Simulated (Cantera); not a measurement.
A closed system holds: 1 mol Fe₃O₄, a varied amount of Cl₂, held at 10.0 mbar.

These are equilibrium values from Cantera (NASA tables, ideal gas, pure condensed phases), not measurements of a reactor. Candidate condensed phases: Fe, FeCl₂, FeCl₃, FeO, Fe₂O₃, Fe₃O₄; 13 gas species. Mutual solubility and eutectic melting of coexisting phases are not modelled. Equilibrium is a limit: real reactors are often held back by kinetics, nucleation or transport.

Stable condensed phases, one row left out:

```
T in °C \ n(Cl₂) in mol
         0.13 0.15 0.18 0.21 0.24 0.28 0.33 0.39 0.45 0.53 0.61
   1475     A    A    A    A    A    A    A    A    A    A    A
   1425     A    A    A    A    A    A    A    A    A    A    A
   1375     A    A    A    A    A    A    A    A    A    A    A
   1325     A    A    A    A    A    A    A    A    A    A    A
   1275     A    A    A    A    A    A    A    A    A    A    A
   1225     A    A    A    A    A    A    A    A    A    A    A
   1175     B    B    B    B    B    B    B    B    B    C    C
   1075     B    B    B    B    B    B    B    C    C    C    C
   1025     B    B    B    B    B    B    B    C    C    C    C
    975     B    B    B    B    B    B    B    C    C    C    C
    925     B    B    B    B    B    B    B    C    C    C    C
```

A: Fe₃O₄; B: Fe₂O₃ + Fe₃O₄; C: Fe₂O₃.

Give the row for 1125 °C.

0.13: Fe₂O₃ + Fe₃O₄; 0.15: Fe₂O₃ + Fe₃O₄; 0.18: Fe₂O₃ + Fe₃O₄; 0.21: Fe₂O₃ + Fe₃O₄; 0.24: Fe₂O₃ + Fe₃O₄; 0.28: Fe₂O₃ + Fe₃O₄; 0.33: Fe₂O₃ + Fe₃O₄; 0.39: Fe₂O₃; 0.45: Fe₂O₃; 0.53: Fe₂O₃; 0.61: Fe₂O₃.
